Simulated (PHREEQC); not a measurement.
A solution holds 3.9 mmol/kgw (NH4)2HPO4 and 7.7 mmol/kgw (CH3)4NCl, at 25 °C. Closed to the air; pH follows from the charge balance.

The numbers come from PHREEQC with the ion-association model, wateq4f.dat.

- pH = 8.01
- ionic strength = 0.0186 mol/kgw
- total alkalinity = 3.90 meq/kg

```csv
species,molality,activity,log γ
Cl-,0.00770,0.00671,-0.060
(CH3)4N+,0.00770,0.00672,-0.059
NH4+,0.00743,0.00649,-0.058
HPO4-2,0.00352,0.00209,-0.228
H2PO4-,0.000377,0.000331,-0.056
NH3,0.000375,0.000375,0.000
OH-,1.17e-6,1.02e-6,-0.060
PO4-3,3.10e-7,9.54e-8,-0.512
H+,1.10e-8,9.85e-9,-0.050
```

No solid was allowed to form. (CH3)4N+ isn't in the database: it is added as a free cation with an ion size of 4 Å. H3PO4, which wateq4f.dat lacks, is added to it with the constant of phreeqc.dat.
